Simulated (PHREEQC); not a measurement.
Make-up at 25 °C: 4.2 mmol/kgw CaCl2, 0.2 mmol/kgw Na2SO4 and 1.1 mmol/kgw H4SiO4. Closed to the air; pH follows from the charge balance.

Computed with PHREEQC (ion-association model, wateq4f.dat).

Problem. Give the saturation index SI = log(IAP/K) of Quartz (SiO2), Gypsum (CaSO4:2H2O), before anything precipitates. Which could form?

Solution. Quartz +1.02; Gypsum -2.02. Supersaturated: Quartz. (pH 6.38.)

A positive SI says that a solid can form, not how fast.
